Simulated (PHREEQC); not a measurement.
PHREEQC input (ion-association model, wateq4f.dat):

```
SOLUTION 1
  temp 25
  units mmol/kgw
  pH 7 charge
  S(6) 132.27
  Al 88
  Cl 17.8
  Ca 8.9
  Na 0.54
END
```

Output:

```
Initial solution 1.

-----------------------------Solution composition------------------------------

	Elements           Molality       Moles

	Al                8.800e-02   8.800e-02
	Ca                8.900e-03   8.900e-03
	Cl                1.780e-02   1.780e-02
	Na                5.400e-04   5.400e-04
	S(6)              1.323e-01   1.323e-01

----------------------------Description of solution----------------------------

                                       pH  =   3.885      Charge balance
                                       pe  =   4.000
                        Activity of water  =   0.997
                 Ionic strength (mol/kgw)  =   1.681e-01
                       Mass of water (kg)  =   1.000e+00
                 Total alkalinity (eq/kg)  =  -5.060e-10
                       Temperature (°C)  =  25.00
                  Electrical balance (eq)  =  -1.157e-09
 Percent error, 100*(Cat-|An|)/(Cat+|An|)  =  -0.00
                               Iterations  =  13
                                  Total H  = 1.110131e+02
                                  Total O  = 5.603563e+01

----------------------------Distribution of species----------------------------

                                               Log       Log       Log    mole V
   Species          Molality    Activity  Molality  Activity     Gamma  cm³/mol

   H+              1.621e-04   1.304e-04    -3.790    -3.885    -0.095      0.00
   OH-             1.062e-10   7.657e-11    -9.974   -10.116    -0.142     (0)
   H2O             5.551e+01   9.975e-01     1.744    -0.001     0.000     18.07
Al            8.800e-02
   AlSO4+          5.915e-02   4.383e-02    -1.228    -1.358    -0.130     (0)
   Al(SO4)2-       1.868e-02   1.384e-02    -1.729    -1.859    -0.130     (0)
   Al+3            9.841e-03   1.388e-03    -2.007    -2.858    -0.851     (0)
   AlOH+2          3.215e-04   1.054e-04    -3.493    -3.977    -0.484     (0)
   Al(OH)2+        8.353e-06   6.320e-06    -5.078    -5.199    -0.121     (0)
   AlHSO4+2        1.567e-06   5.068e-07    -5.805    -6.295    -0.490     (0)
   Al(OH)3         6.853e-09   7.123e-09    -8.164    -8.147     0.017     (0)
   Al(OH)4-        1.386e-10   1.027e-10    -9.858    -9.988    -0.130     (0)
Ca            8.900e-03
   Ca+2            5.403e-03   1.822e-03    -2.267    -2.739    -0.472     (0)
   CaSO4           3.493e-03   3.631e-03    -2.457    -2.440     0.017     (0)
   CaHSO4+         3.678e-06   2.774e-06    -5.434    -5.557    -0.123     (0)
   CaOH+           3.019e-12   2.313e-12   -11.520   -11.636    -0.116     (0)
Cl            1.780e-02
   Cl-             1.780e-02   1.291e-02    -1.750    -1.889    -0.140     (0)
H(0)          2.316e-19
   H2              1.158e-19   1.204e-19   -18.936   -18.919     0.017     (0)
Na            5.400e-04
   Na+             5.144e-04   3.872e-04    -3.289    -3.412    -0.123     (0)
   NaSO4-          2.562e-05   1.938e-05    -4.591    -4.713    -0.121     (0)
O(0)          0.000e+00
   O2              0.000e+00   0.000e+00   -54.560   -54.543     0.017     (0)
S(6)          1.323e-01
   AlSO4+          5.915e-02   4.383e-02    -1.228    -1.358    -0.130     (0)
   SO4-2           3.207e-02   9.988e-03    -1.494    -2.001    -0.507     (0)
   Al(SO4)2-       1.868e-02   1.384e-02    -1.729    -1.859    -0.130     (0)
   CaSO4           3.493e-03   3.631e-03    -2.457    -2.440     0.017     (0)
   HSO4-           1.709e-04   1.266e-04    -3.767    -3.897    -0.130     (0)
   NaSO4-          2.562e-05   1.938e-05    -4.591    -4.713    -0.121     (0)
   CaHSO4+         3.678e-06   2.774e-06    -5.434    -5.557    -0.123     (0)
   AlHSO4+2        1.567e-06   5.068e-07    -5.805    -6.295    -0.490     (0)

------------------------------Saturation indices-------------------------------

  Phase               SI** log IAP   log K(298 K,   1 atm)

  Al(OH)3(a)       -2.01      8.79   10.80  Al(OH)3
  Basaluminite      2.70     25.40   22.70  Al4(OH)10SO4
  Boehmite          0.21      8.79    8.58  AlOOH
  Diaspore          1.92      8.79    6.88  AlOOH
  Gibbsite          0.68      8.79    8.11  Al(OH)3
  Gypsum           -0.16     -4.74   -4.58  CaSO4:2H2O
  H2(g)           -15.77    -18.92   -3.15  H2
  H2O(g)           -1.51     -0.00    1.51  H2O
  Halite           -6.88     -5.30    1.58  NaCl
  Jurbanite         2.26     -0.97   -3.23  AlOHSO4
  Mirabilite       -7.72     -8.84   -1.11  Na2SO4:10H2O
  O2(g)           -51.65    -54.54   -2.89  O2
  Portlandite     -17.77      5.03   22.80  Ca(OH)2
  Thenardite       -8.65     -8.82   -0.18  Na2SO4

**For a gas, SI = log10(fugacity). Fugacity = pressure * phi / 1 atm.
  For ideal gases, phi = 1.
```

No solid was allowed to form. Examples of supersaturated solids here: Basaluminite, Gibbsite (slow to form). Others may be too. Rows of some solids may be left out of the saturation table. The pe isn't typed and stays at its default of 4, so the indices of metals, sulfur and redox gases mean little.
